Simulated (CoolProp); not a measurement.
A simple Rankine cycle with CF3OCH3 (HFE-143m): condensing at 319.15 K, boiler at 3.1 MPa, turbine inlet 384.8 K, turbine efficiency 0.9, pump efficiency 0.6, no recuperator. Each further row changes one setting.

Values from CoolProp's reference Helmholtz-energy equation of state, Akasaka 2012.

```json
[
 {"case": "as stated", "thermal efficiency (%)": "9.3", "net work (kJ/kg)": "18.2", "heat in (kJ/kg)": "196", "turbine exit temperature (K)": "335.8", "volume ratio over the turbine": "3.53"},
 {"case": "turbine inlet 404.8 K", "thermal efficiency (%)": "?", "net work (kJ/kg)": "?", "heat in (kJ/kg)": "227", "turbine exit temperature (K)": "359.7", "volume ratio over the turbine": "3.30"},
 {"case": "condensing temperature 311.15 K", "thermal efficiency (%)": "10.7", "net work (kJ/kg)": "22.3", "heat in (kJ/kg)": "208", "turbine exit temperature (K)": "?", "volume ratio over the turbine": "4.39"},
 {"case": "boiler pressure 2.17 MPa", "thermal efficiency (%)": "?", "net work (kJ/kg)": "15.1", "heat in (kJ/kg)": "?", "turbine exit temperature (K)": "?", "volume ratio over the turbine": "?"},
 {"case": "turbine efficiency 0.8", "thermal efficiency (%)": "8.1", "net work (kJ/kg)": "15.8", "heat in (kJ/kg)": "196", "turbine exit temperature (K)": "337.9", "volume ratio over the turbine": "3.58"}
]
```

Question: What belongs in the gaps?

Answer: 
- turbine inlet 404.8 K, thermal efficiency (%): 9.5
- turbine inlet 404.8 K, net work (kJ/kg): 21.7
- condensing temperature 311.15 K, turbine exit temperature (K): 328.5
- boiler pressure 2.17 MPa, thermal efficiency (%): 7.0
- boiler pressure 2.17 MPa, heat in (kJ/kg): 216
- boiler pressure 2.17 MPa, turbine exit temperature (K): 355.6
- boiler pressure 2.17 MPa, volume ratio over the turbine: 2.23
